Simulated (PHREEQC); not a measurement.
# City or well water

Model water analysis in mg/L, 25 °C, pH 8.7, pe 12.9:

```json
[
 {"constituent": "Na", "mg/L": "19.7"},
 {"constituent": "K", "mg/L": "6.24"},
 {"constituent": "Ca", "mg/L": "20.6"},
 {"constituent": "Mg", "mg/L": "10.5"},
 {"constituent": "Cl", "mg/L": "35.8"},
 {"constituent": "S(6) as SO4", "mg/L": "74.2"},
 {"constituent": "Alkalinity as HCO3", "mg/L": "22.1"},
 {"constituent": "F", "mg/L": "0.542"},
 {"constituent": "Cd", "mg/L": "1.04"},
 {"constituent": "Li", "mg/L": "0.0022"},
 {"constituent": "Si as SiO2", "mg/L": "0.0635"},
 {"constituent": "N(5) as NO3", "mg/L": "0.284"},
 {"constituent": "Cu(2)", "mg/L": "3.76"}
]
```

Valence states are taken as typed.

All values are PHREEQC results (ion-association model, wateq4f.dat), not measurements.

Question: Give the saturation index SI = log(IAP/K) of Cu2(OH)3NO3 (Cu2(OH)3NO3), Cu(OH)2 (Cu(OH)2), Cd(OH)2 (Cd(OH)2), Magnesite (MgCO3), Brochantite (Cu4(OH)6SO4), Antlerite (Cu3(OH)4SO4), before anything precipitates. Which could form?

Answer: Cu2(OH)3NO3 -4.40; Cu(OH)2 +0.81; Cd(OH)2 -1.53; Magnesite -0.82; Brochantite +1.81; Antlerite -0.59. Supersaturated: Cu(OH)2, Brochantite. (pH 8.70.)

SiF6-2 is the database's only silicon fluoride. The database's constant for dissolved Cu(OH)2 is higher than later reviews accept.
